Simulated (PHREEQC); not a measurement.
Dissolve 0.01 mol/kgw KHCO3, 0.011 mol/kgw Na2HPO4 and 6.5e-05 mol/kgw KCl at 20 °C. Closed to the air; pH follows from the charge balance.

Equilibrium calculation in PHREEQC: ion-association model, wateq4f.dat.

This is a speciation only: nothing precipitates in the calculation.

### Question
Order these P species by the share of P that they hold, largest first: H2PO4-, NaHPO4-, HPO4-2, KHPO4-.

### Answer
HPO4-2 (95 %), H2PO4- (2.4 %), NaHPO4- (1.9 %), KHPO4- (0.88 %)

The pH is 8.59 and the ionic strength 0.0423 mol/kgw. H3PO4, which wateq4f.dat lacks, is added to it with the constant of phreeqc.dat.
